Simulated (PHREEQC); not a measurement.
0.089 mol of Pyrite (FeS2) reacts with 1 kg of water holding 0.16 mmol/kgw NaCl and 13 mmol/kgw CO2 at 25 °C by the database's rate law, with log area 1.9 (m² per mol), exponents 0.67, 0.5 (O2) and -0.11 (H+). Oxygen alone is held at its pressure in air (log pO2 = -0.68). CO2 from the air is kept out. No other solid was allowed to form.

All values are PHREEQC results (ion-association model, phreeqc.dat), not measurements.

```json
[
 {"time (s)": "625000", "pH": "2.90", "dissolved Fe (mol/kgw)": "0.00103", "dissolved S (mol/kgw)": "0.00206"},
 {"time (s)": "1250000", "pH": "2.71", "dissolved Fe (mol/kgw)": "0.00196", "dissolved S (mol/kgw)": "0.00392"},
 {"time (s)": "1880000", "pH": "…", "dissolved Fe (mol/kgw)": "0.00285", "dissolved S (mol/kgw)": "0.00570"},
 {"time (s)": "2500000", "pH": "…", "dissolved Fe (mol/kgw)": "0.00371", "dissolved S (mol/kgw)": "0.00741"},
 {"time (s)": "3120000", "pH": "…", "dissolved Fe (mol/kgw)": "0.00454", "dissolved S (mol/kgw)": "0.00909"},
 {"time (s)": "3750000", "pH": "…", "dissolved Fe (mol/kgw)": "0.00536", "dissolved S (mol/kgw)": "0.0107"},
 {"time (s)": "4380000", "pH": "…", "dissolved Fe (mol/kgw)": "0.00617", "dissolved S (mol/kgw)": "0.0123"},
 {"time (s)": "5000000", "pH": "2.31", "dissolved Fe (mol/kgw)": "0.00695", "dissolved S (mol/kgw)": "0.0139"},
 {"time (s)": "5620000", "pH": "2.28", "dissolved Fe (mol/kgw)": "0.00773", "dissolved S (mol/kgw)": "0.0155"},
 {"time (s)": "6250000", "pH": "2.25", "dissolved Fe (mol/kgw)": "0.00849", "dissolved S (mol/kgw)": "0.0170"},
 {"time (s)": "6880000", "pH": "…", "dissolved Fe (mol/kgw)": "0.00925", "dissolved S (mol/kgw)": "0.0185"},
 {"time (s)": "7500000", "pH": "2.20", "dissolved Fe (mol/kgw)": "0.00999", "dissolved S (mol/kgw)": "0.0200"},
 {"time (s)": "8120000", "pH": "2.17", "dissolved Fe (mol/kgw)": "0.0107", "dissolved S (mol/kgw)": "0.0215"},
 {"time (s)": "8750000", "pH": "2.15", "dissolved Fe (mol/kgw)": "0.0115", "dissolved S (mol/kgw)": "0.0229"},
 {"time (s)": "9380000", "pH": "2.13", "dissolved Fe (mol/kgw)": "0.0122", "dissolved S (mol/kgw)": "0.0243"},
 {"time (s)": "1.00e7", "pH": "2.11", "dissolved Fe (mol/kgw)": "0.0129", "dissolved S (mol/kgw)": "0.0258"}
]
```

Task: Fill in the missing entries.

Result: 
- 1880000, pH: 2.60
- 2500000, pH: 2.52
- 3120000, pH: 2.45
- 3750000, pH: 2.40
- 4380000, pH: 2.35
- 6880000, pH: 2.22
